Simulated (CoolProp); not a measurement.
A simple Rankine cycle with 1-butene: condensing at 296.15 K, boiler at 2.17 MPa, turbine inlet 398.7 K, turbine efficiency 0.8, pump efficiency 0.6, no recuperator. Each further row changes one setting.

Model: reference Helmholtz-energy equation of state, Lemmon 2005, in CoolProp. It is a short technical equation, of lower accuracy than the large ones.

```json
[
 {"case": "as stated", "thermal efficiency (%)": "14.0", "net work (kJ/kg)": "68.5", "heat in (kJ/kg)": "489", "turbine exit temperature (K)": "330.6", "volume ratio over the turbine": "8.46"},
 {"case": "turbine inlet 418.7 K", "thermal efficiency (%)": "14.1", "net work (kJ/kg)": "75.9", "heat in (kJ/kg)": "538", "turbine exit temperature (K)": "354.0", "volume ratio over the turbine": "8.09"},
 {"case": "condensing temperature 288.15 K", "thermal efficiency (%)": "15.3", "net work (kJ/kg)": "77.4", "heat in (kJ/kg)": "507", "turbine exit temperature (K)": "324.0", "volume ratio over the turbine": "10.8"},
 {"case": "boiler pressure 1.52 MPa", "thermal efficiency (%)": "12.2", "net work (kJ/kg)": "62.6", "heat in (kJ/kg)": "512", "turbine exit temperature (K)": "347.2", "volume ratio over the turbine": "5.50"},
 {"case": "turbine efficiency 0.7", "thermal efficiency (%)": "12.1", "net work (kJ/kg)": "59.3", "heat in (kJ/kg)": "489", "turbine exit temperature (K)": "335.9", "volume ratio over the turbine": "8.62"}
]
```
